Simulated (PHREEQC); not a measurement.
PHREEQC input (ion-association model, phreeqc.dat):

```
SOLUTION 1
  temp 25
  units mmol/kgw
  pH 7 charge
  Cl 7
  Ca 3.5
  S(6) 2.1
  Na 4.2
END
```

Output (species under 1e-12 mol/kgw left out):

```
Initial solution 1.

-----------------------------Solution composition------------------------------

	Elements           Molality       Moles

	Ca                3.500e-03   3.500e-03
	Cl                7.000e-03   7.000e-03
	Na                4.200e-03   4.200e-03
	S(6)              2.100e-03   2.100e-03

----------------------------Description of solution----------------------------

                                       pH  =   7.008      Charge balance
                                       pe  =   4.000
    Specific Conductance (µS/cm,  25°C)  = 1229
                        Density (g/cm³)  =   0.99763
                               Volume (L)  =   1.00306
                        Activity of water  =   1.000
                 Ionic strength (mol/kgw)  =   1.530e-02
                       Mass of water (kg)  =   1.000e+00
                 Total alkalinity (eq/kg)  =  -1.480e-18
                       Temperature (°C)  =  25.00
                  Electrical balance (eq)  =   1.743e-16
 Percent error, 100*(Cat-|An|)/(Cat+|An|)  =   0.00
                               Iterations  =   4
                                  Total H  = 1.110124e+02
                                  Total O  = 5.551462e+01

----------------------------Distribution of species----------------------------

                                               Log       Log       Log    mole V
   Species          Molality    Activity  Molality  Activity     Gamma  cm³/mol

   OH-             1.171e-07   1.031e-07    -6.931    -6.987    -0.055     -4.00
   H+              1.091e-07   9.813e-08    -6.962    -7.008    -0.046      0.00
   H2O             5.551e+01   9.997e-01     1.744    -0.000     0.000     18.07
Ca            3.500e-03
   Ca+2            3.136e-03   1.946e-03    -2.504    -2.711    -0.207    -17.86
   CaSO4           3.641e-04   3.654e-04    -3.439    -3.437     0.002      7.50
   CaOH+           3.724e-09   3.290e-09    -8.429    -8.483    -0.054     (0)
   CaHSO4+         2.668e-10   2.357e-10    -9.574    -9.628    -0.054     (0)
Cl            7.000e-03
   Cl-             7.000e-03   6.171e-03    -2.155    -2.210    -0.055     18.16
Na            4.200e-03
   Na+             4.178e-03   3.699e-03    -2.379    -2.432    -0.053     -1.35
   NaSO4-          2.205e-05   1.958e-05    -4.657    -4.708    -0.052     14.54
S(6)          2.100e-03
   SO4-2           1.714e-03   1.056e-03    -2.766    -2.976    -0.210     14.86
   CaSO4           3.641e-04   3.654e-04    -3.439    -3.437     0.002      7.50
   NaSO4-          2.205e-05   1.958e-05    -4.657    -4.708    -0.052     14.54
   HSO4-           1.140e-08   1.007e-08    -7.943    -7.997    -0.054     40.36
   CaHSO4+         2.668e-10   2.357e-10    -9.574    -9.628    -0.054     (0)

------------------------------Saturation indices-------------------------------

  Phase               SI** log IAP   log K(298 K,   1 atm)

  Gypsum           -1.11     -5.69   -4.58  CaSO4:2H2O
  H2(g)           -22.07    -25.17   -3.10  H2
  H2O(g)           -1.50     -0.00    1.50  H2O
  Halite           -6.21     -4.64    1.57  NaCl
  O2(g)           -39.16    -42.05   -2.89  O2

**For a gas, SI = log10(fugacity). Fugacity = pressure * phi / 1 atm.
  For ideal gases, phi = 1.
```

No solid was allowed to form. Rows of some solids may be left out of the saturation table. The pe isn't typed and stays at its default of 4, so the indices of metals, sulfur and redox gases mean little.
